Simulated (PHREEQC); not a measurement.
Predominance of As at 25 °C: total As 1e-06 mol/kgw, S(6) 0.0025, in an inert sodium salt; pH is set by adding NaOH or an inert acid, and the ionic strength runs from 0.020 to 0.16 mol/kgw over the map. No CO2 enters from the air. The second axis is pe, inside the stability field of water, with full redox equilibrium; S(-2) is shut off. The run lets Arsenolite, As_native precipitate or redissolve, and no other solid.  Each point names the form that holds most of the As.

Model: ion-association model, wateq4f.dat, run in PHREEQC.

Q: Which form predominates at each of these points? (1) pH 5, pe 12.5 (Eh 0.74 V); (2) pH 5, pe 5 (Eh 0.30 V); (3) pH 13, pe -5.5 (Eh -0.33 V); (4) pH 10, pe -1 (Eh -0.06 V).

A: (1) H2AsO4-; (2) H2AsO4-; (3) AsO4-3; (4) HAsO4-2.

Phases and species missing from the database can't appear, and slow reactions may keep a real system off this map.
